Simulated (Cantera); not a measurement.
A Cantera script and its output.

```python
import numpy as np
import cantera as ct

gas = ct.Solution("gri30.yaml")


def delay(T, t_max=10):
    gas.TPX = T, 110000, {'C2H4': 1, 'O2': 4.84, 'N2': 18.2}
    reactor = ct.IdealGasConstPressureReactor(gas, clone=False)
    net = ct.ReactorNet([reactor])
    net.rtol, net.atol = 1e-8, 1e-16
    while net.time < t_max:
        t_old, T_old = net.time, reactor.T
        net.step()
        if reactor.T > T + 400:  # ignition: a rise of 400 K
            return t_old + (T + 400 - T_old) / (reactor.T - T_old) * (net.time - t_old)
    return np.nan


taus = []
for T in [1175, 1225, 1275, 1325, 1375, 1425, 1475, 1525, 1575, 1625]:
    taus.append(delay(T))
    print(f"T0 = {T:6g} K   tau = {taus[-1]:.4e} s")
```

Output:

```
T0 =   1175 K   tau = 6.1832e-04 s
T0 =   1225 K   tau = 2.3920e-04 s
T0 =   1275 K   tau = 1.3499e-04 s
T0 =   1325 K   tau = 8.9824e-05 s
T0 =   1375 K   tau = 6.5098e-05 s
T0 =   1425 K   tau = 4.9713e-05 s
T0 =   1475 K   tau = 3.9341e-05 s
T0 =   1525 K   tau = 3.1951e-05 s
T0 =   1575 K   tau = 2.6472e-05 s
T0 =   1625 K   tau = 2.2281e-05 s
```

Cantera simulation using GRI-Mech 3.0 (53 species, 325 reactions); the numbers are that mechanism's predictions, not measurements. GRI-Mech 3.0 was tuned for natural gas; its chemistry of ethylene as a main component is partial and can be far from experiment. Where the delays flatten at high temperature, the 400 K rule measures the pace of heat release, not the induction time.
